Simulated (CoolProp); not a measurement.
A single-stage vapour-compression cycle with the fluid: evaporating at 259.15 K (dew point), condensing at 320.15 K (bubble point), superheat 10 K, subcooling 0 K, compressor efficiency 0.65, no pressure losses. The same conditions are run with several fluids, on thermodynamics alone (safety and materials aside).

The numbers come from the reference Helmholtz-energy equation of state of each fluid (R1123: Akasaka 2020; propane: Lemmon 2009; R141b: Lemmon 2006; isopentane: Lemmon 2006; R507A: Lemmon 2003; R143a: Lemmon and Jacobsen 2000) in CoolProp. Blends and air are pseudo-pure fits.

```csv
fluid,cooling COP,pressure ratio,discharge temperature (K),refrigerating effect (kJ/kg),volumetric capacity (kJ/m³)
R1123,1.53,5.03,362.6,94.2,2760
propane,1.94,5.32,356.8,248,[?]
R141b,2.26,11.7,373.6,181,136
isopentane,[?],10.4,342.7,252,149
R507A,1.67,5.64,351.0,91.9,1760
R143a,[?],5.52,355.5,112,1830
```

Complete the blanks.


- propane, volumetric capacity (kJ/m³): 1580
- isopentane, cooling COP: 2.13
- R143a, cooling COP: 1.74
